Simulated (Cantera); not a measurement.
Cantera with NASA thermochemical tables; ideal gases at 1 bar, condensed phases pure. Values are per mole of reaction as written; species without (g) are pure solids or liquids, kept so even where they would boil at 1 bar. VO: taken at fixed stoichiometry.

Between 798 and 1098 K, where is each reaction favourable under standard conditions?
- H₂(g) + V₂O₃ = 2 VO + H₂O(g)


- H₂(g) + V₂O₃ = 2 VO + H₂O(g): ΔG° is 87 kJ at 798 K and 79 kJ at 1098 K; it stays positive (K < 1). ΔH° is 105 kJ and ΔS° 24 J/K at 1098 K.
